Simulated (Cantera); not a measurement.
Feed: 1 mol CF4, 0.45 mol F2, 0.56 mol H2, at 1575 K and 0.460 bar.

Method: chemical equilibrium by Gibbs-energy minimisation in Cantera with the NASA 1993 tables (ideal gas, pure condensed phases). Candidate condensed phases: C, C6H6, C7H8, C8H18; 95 gas species. Gases not in the tables: C2F6 and larger saturated fluorocarbons. The numbers say what is thermodynamically allowed, not how fast it happens.

Base state: HF 0.542, CF4 0.457, CF2 0.000124, CF3 5.03e-5, CHF3 1.29e-5 (mole fractions); condensed: C(graphite).

### Question
What changes in the equilibrium state with this change: temperature from 1575 K to 3000 K?

### Answer
```csv
species,before,after
F,9.73e-6,0.455
HF,0.542,0.288
CF2,0.000124,0.221
CF4,0.457,0.00874
CF,3.05e-9,0.0202
C2F2,<1e-9,4.78e-5
C,<1e-9,4.24e-5
"C(graphite), mol",0.0548,0
```
